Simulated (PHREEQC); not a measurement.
PHREEQC input (ion-association model, phreeqc.dat):

```
SOLUTION 1
  temp 20
  pressure 300
  units mol/kgw
  pH 7 charge
  Cl 0.0034
  S(6) 0.00032
  Li 0.00042
  Na 0.00022
END
```

Output (species under 1e-08 mol/kgw left out):

```
Initial solution 1.

-----------------------------Solution composition------------------------------

	Elements           Molality       Moles

	Cl                3.400e-03   3.400e-03
	Li                4.200e-04   4.200e-04
	Na                2.200e-04   2.200e-04
	S(6)              3.200e-04   3.200e-04

----------------------------Description of solution----------------------------

                                       pH  =   2.502      Charge balance
                                       pe  =   4.000
    Specific Conductance (µS/cm,  20°C)  = 1283
                        Density (g/cm³)  =   1.01175
                               Volume (L)  =   0.98854
                        Activity of water  =   1.000
                 Ionic strength (mol/kgw)  =   4.270e-03
                       Mass of water (kg)  =   1.000e+00
                 Total alkalinity (eq/kg)  =  -3.400e-03
                       Temperature (°C)  =  20.00
                           Pressure (atm)  = 300.00
                  Electrical balance (eq)  =   6.611e-15
 Percent error, 100*(Cat-|An|)/(Cat+|An|)  =   0.00
                               Iterations  =   8
                                  Total H  = 1.110158e+02
                                  Total O  = 5.550750e+01

----------------------------Distribution of species----------------------------

                                               Log       Log       Log    mole V
   Species          Molality    Activity  Molality  Activity     Gamma  cm³/mol

   H+              3.356e-03   3.151e-03    -2.474    -2.502    -0.027      0.00
   H2O             5.551e+01   9.999e-01     1.744    -0.000     0.000     17.81
Cl            3.400e-03
   Cl-             3.400e-03   3.172e-03    -2.469    -2.499    -0.030     18.15
Li            4.200e-04
   Li+             4.196e-04   3.926e-04    -3.377    -3.406    -0.029     -0.44
   LiSO4-          4.468e-07   4.175e-07    -6.350    -6.379    -0.029     (0)
Na            2.200e-04
   Na+             2.198e-04   2.053e-04    -3.658    -3.688    -0.030     -0.81
   NaSO4-          2.217e-07   2.072e-07    -6.654    -6.684    -0.029     12.35
S(6)          3.200e-04
   SO4-2           2.750e-04   2.096e-04    -3.561    -3.679    -0.118     12.54
   HSO4-           4.429e-05   4.134e-05    -4.354    -4.384    -0.030     39.39
   LiSO4-          4.468e-07   4.175e-07    -6.350    -6.379    -0.029     (0)
   NaSO4-          2.217e-07   2.072e-07    -6.654    -6.684    -0.029     12.35

------------------------------Saturation indices-------------------------------

  Phase               SI** log IAP   log K(293 K, 300 atm)

  H2(g)           -13.04    -16.28   -3.24  H2
  H2O(g)           -1.54     -0.00    1.54  H2O
  Halite           -7.80     -6.19    1.62  NaCl
  O2(g)           -58.71    -61.73   -3.01  O2

**For a gas, SI = log10(fugacity). Fugacity = pressure * phi / 1 atm.
  For ideal gases, phi = 1.
```

This is a speciation only: nothing precipitates in the calculation. Under pressure, the constants of complexes without a molar volume in the database are unreliable. Rows of some solids may be left out of the saturation table. The pe isn't typed and stays at its default of 4, so the indices of metals, sulfur and redox gases mean little. Solids without a molar volume get a wrong pressure term in the table.
